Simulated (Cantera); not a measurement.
Cantera run, input and output.

```python
import numpy as np
import cantera as ct

gas = ct.Solution("gri30.yaml")
gas.TPX = 375, 13332, {'C2H4': 1, 'O2': 2.73, 'N2': 10.3}
flame = ct.FreeFlame(gas, width=0.16)
flame.set_refine_criteria(ratio=3, slope=0.08, curve=0.16)
flame.transport_model = "mixture-averaged"
flame.solve(loglevel=0, auto=True)
z, T = flame.grid, flame.T
thick = (T[-1] - T[0]) / np.gradient(T, z).max()
show = ['C2H4', 'O2', 'NO', 'H2O', 'O', 'CH2O']
print(f"laminar burning velocity  {flame.velocity[0] * 100:.3f} cm/s")
print(f"burnt temperature         {T[-1]:.1f} K")
print(f"thermal thickness         {thick * 1e3:.4f} mm")
print(f"grid points               {len(z)}")
z0 = z[flame.heat_release_rate.argmax()]
print(f"{'z/mm':>9s}{'T/K':>9s}{'u/(m/s)':>9s}" + "".join(f"{s:>11s}" for s in show))
rows = []
for k in (-3, -2, -1.5, -1, -0.5, -0.25, 0, 0.25, 0.5, 1, 2, 4, 8):
    zz = z0 + k * thick
    rows.append([k * thick, np.interp(zz, z, T), np.interp(zz, z, flame.velocity),
                 *(np.interp(zz, z, flame.X[gas.species_index(s)]) for s in show)])
    print(f"{rows[-1][0] * 1e3:9.3f}{rows[-1][1]:9.1f}{rows[-1][2]:9.3f}" + "".join(f"{x:11.3e}" for x in rows[-1][3:]))
```

Output:

```
laminar burning velocity  149.508 cm/s
burnt temperature         2344.2 K
thermal thickness         1.6295 mm
grid points               165
     z/mm      T/K  u/(m/s)       C2H4         O2         NO        H2O          O       CH2O
   -4.889    375.0    1.495  7.127e-02  1.946e-01  9.614e-13  2.631e-07  3.978e-13  1.991e-09
   -3.259    375.1    1.496  7.123e-02  1.944e-01  2.375e-11  6.152e-06  3.486e-11  7.053e-08
   -2.444    375.5    1.500  7.115e-02  1.942e-01  2.415e-10  5.220e-05  6.066e-10  7.962e-07
   -1.630    385.9    1.547  7.074e-02  1.929e-01  6.071e-09  9.189e-04  2.501e-08  2.225e-05
   -0.815    696.5    2.847  5.995e-02  1.699e-01  3.735e-07  2.190e-02  1.269e-05  9.725e-04
   -0.407   1163.2    4.861  3.696e-02  1.281e-01  1.566e-06  5.280e-02  2.236e-04  1.507e-03
    0.000   1589.1    6.775  1.161e-02  8.209e-02  4.526e-06  8.194e-02  1.224e-03  7.426e-04
    0.407   1824.9    7.850  1.446e-03  5.091e-02  9.587e-06  9.910e-02  3.491e-03  2.213e-04
    0.815   1897.4    8.168  7.886e-05  3.541e-02  1.441e-05  1.056e-01  6.234e-03  3.539e-05
    1.630   1925.0    8.252  1.029e-07  2.517e-02  1.894e-05  1.056e-01  8.322e-03  2.030e-07
    3.259   1945.9    8.300  5.794e-12  2.098e-02  2.156e-05  1.017e-01  8.633e-03  8.275e-11
    6.518   1966.4    8.366  7.811e-17  1.957e-02  2.503e-05  1.009e-01  8.377e-03  3.150e-11
   13.036   1996.3    8.473  2.087e-22  1.875e-02  3.204e-05  1.024e-01  7.794e-03  3.164e-11
```

Cantera simulation using GRI-Mech 3.0 (53 species, 325 reactions); the numbers are that mechanism's predictions, not measurements. GRI-Mech 3.0 was tuned for natural gas; its chemistry of ethylene as a main component is partial and can be far from experiment. Burning velocities carry a grid error of a few per cent, more on coarse grids.
